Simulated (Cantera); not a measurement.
Mixture: 10.6 % C2H4, 18.7 % O2, 70.6 % N2, at 33000 Pa, adiabatic and at constant volume. Ignition delay is the time to a rise of 400 K.

Cantera simulation using GRI-Mech 3.0 (53 species, 325 reactions); the numbers are that mechanism's predictions, not measurements. GRI-Mech 3.0 was tuned for natural gas; its chemistry of ethylene as a main component is partial and can be far from experiment. Where the delays flatten at high temperature, the 400 K rule measures the pace of heat release, not the induction time.

Q: Predict: delay at 1298 K; delay at 1498 K; delay at 1698 K; delay at 1898 K; delay at 2098 K; apparent activation energy between 1998 and 2198 K.

A: 
- delay at 1298 K: 0.220 ms
- delay at 1498 K: 75.0 µs
- delay at 1698 K: 38.1 µs
- delay at 1898 K: 22.9 µs
- delay at 2098 K: 15.0 µs
- apparent activation energy between 1998 and 2198 K: 71 kJ/mol
